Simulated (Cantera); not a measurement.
# Reactions in the system Ca-F-S

Standard-state values (1 bar) from the NASA 1993 polynomials, evaluated with Cantera. Values are per mole of reaction as written; species without (g) are pure solids or liquids, kept so even where they would boil at 1 bar.

SF4(g) + CaF2 → Ca + SF6(g)

| T (K) | ΔH° (kJ) | ΔS° (J/K) | ΔG° (kJ) | log10 K | condensed phases |
|---|---|---|---|---|---|
| 698 | 763.0 | -47.0 | 795.9 | -59.56 | CaF2(s), Ca(s) |
| 798 | 763.0 | -47.0 | 800.5 | -52.40 | CaF2(s), Ca(s) |
| 898 | 761.9 | -48.3 | 805.3 | -46.84 | CaF2(s), Ca(s) |
| 998 | 760.7 | -49.6 | 810.2 | -42.40 | CaF2(s), Ca(s) |
| 1098 | 759.5 | -50.7 | 815.2 | -38.78 | CaF2(s), Ca(s) |
| 1198 | 766.9 | -44.1 | 819.7 | -35.74 | CaF2(s), Ca(l) |
| 1298 | 765.5 | -45.2 | 824.1 | -33.16 | CaF2(s), Ca(l) |
| 1398 | 763.9 | -46.4 | 828.7 | -30.96 | CaF2(s), Ca(l) |
